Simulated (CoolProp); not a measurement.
A single-stage vapour-compression cycle with the fluid: evaporating at 272.15 K (dew point), condensing at 336.15 K (bubble point), superheat 10 K, subcooling 0 K, compressor efficiency 0.75, no pressure losses. The same conditions are run with several fluids, on thermodynamics alone (safety and materials aside).

Computed with CoolProp (reference Helmholtz-energy equation of state of each fluid (R1336mzz(Z): McLinden 2020; propane: Lemmon 2009; R1132(E): Akasaka 2024; CF3OCH3 (HFE-143m): Akasaka 2012; R113: Marx 1992; isopentane: Lemmon 2006)).

| fluid | cooling COP | pressure ratio | discharge temperature (K) | refrigerating effect (kJ/kg) | volumetric capacity (kJ/m³) |
|---|---|---|---|---|---|
| R1336mzz(Z) | 2.29 | 11.4 | 343.1 | ___ | 182 |
| propane | 2.04 | 4.89 | ___ | 213 | 2040 |
| R1132(E) | 1.81 | 5.04 | 381.8 | 133 | 3270 |
| CF3OCH3 (HFE-143m) | 2.09 | ___ | 356.7 | 112 | 1280 |
| R113 | 2.45 | 11.5 | 350.3 | 106 | ___ |
| isopentane | 2.36 | ___ | 344.7 | 232 | 240 |

Problem. Fill in the missing entries.

Solution. 
- R1336mzz(Z), refrigerating effect (kJ/kg): 109
- propane, discharge temperature (K): 361.7
- CF3OCH3 (HFE-143m), pressure ratio: 6.18
- R113, volumetric capacity (kJ/m³): 123
- isopentane, pressure ratio: 8.96
